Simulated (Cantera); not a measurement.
What does this Cantera script print?

```python
import numpy as np
import cantera as ct

gas_names = """
    LiCL NH3 N2 Li
""".split()
cond_names = """
    NH4CL(a) NH4CL(b) Li(cr) Li(L)
""".split()


# ... load() reads the species with a 1 bar reference pressure and builds the phases ...
species = {s.name: s for s in load("nasa_gas.yaml", gas_names) + load("nasa_condensed.yaml", cond_names)}
# Each term lists the table entries of one substance; the one whose range holds T is used.
reactions = {
    '6 LiCl(g) + 8 NH3(g) = N2(g) + 6 NH4Cl + 6 Li':
        [(-6, ['LiCL']), (-8, ['NH3']), (1, ['N2']), (6, ['NH4CL(a)', 'NH4CL(b)']), (6, ['Li(cr)', 'Li(L)'])],
    '6 Li(g) + N2(g) + 6 NH4Cl = 8 NH3(g) + 6 LiCl(g)':
        [(-6, ['Li']), (-1, ['N2']), (-6, ['NH4CL(a)', 'NH4CL(b)']), (8, ['NH3']), (6, ['LiCL'])],
}


def pick(names, T):
    return next(species[n] for n in names if species[n].thermo.min_temp <= T <= species[n].thermo.max_temp)


results = []
for label, terms in reactions.items():
    print(label)
    print("     T/K   dH/kJ  dS/(J/K)   dG/kJ   log10 K")
    for T in [300, 425, 475, 525, 575, 625, 675, 725, 775]:
        used = [(nu, pick(names, T)) for nu, names in terms]
        dH = sum(nu * s.thermo.h(T) for nu, s in used) / 1e6
        dS = sum(nu * s.thermo.s(T) for nu, s in used) / 1e3
        dG = dH - T * dS / 1e3
        logK = -dG * 1e6 / (ct.gas_constant * T * np.log(10))
        results.append((label, T, dH, dS, dG, logK, [s.name for _, s in used]))
        print(f"{T:8g} {dH:8.1f} {dS:8.1f} {dG:8.1f} {logK:8.2f}")
```

Output:

```
6 LiCl(g) + 8 NH3(g) = N2(g) + 6 NH4Cl + 6 Li
     T/K   dH/kJ  dS/(J/K)   dG/kJ   log10 K
     300   -345.1  -1882.2    219.5   -38.22
     425   -312.1  -1791.0    449.1   -55.20
     475   -256.2  -1667.9    536.1   -58.95
     525   -246.0  -1647.5    619.0   -61.58
     575   -235.0  -1627.5    700.8   -63.66
     625   -223.1  -1607.8    781.7   -65.33
     675   -210.3  -1588.0    861.6   -66.67
     725   -196.5  -1568.3    940.5   -67.76
     775   -181.7  -1548.5   1018.4   -68.64
6 Li(g) + N2(g) + 6 NH4Cl = 8 NH3(g) + 6 LiCl(g)
     T/K   dH/kJ  dS/(J/K)   dG/kJ   log10 K
     300   -610.6   1224.4   -977.9   170.27
     425   -639.4   1144.9  -1126.0   138.39
     475   -674.7   1067.2  -1181.6   129.94
     525   -682.1   1052.4  -1234.6   122.83
     575   -690.4   1037.4  -1286.8   116.90
     625   -699.6   1022.0  -1338.3   111.85
     675   -709.8   1006.3  -1389.0   107.49
     725   -721.1    990.2  -1439.0   103.67
     775   -733.4    973.7  -1488.1   100.29
```

Cantera with NASA thermochemical tables; ideal gases at 1 bar, condensed phases pure. Condensed species are held in their standard states even where they would react or evaporate.
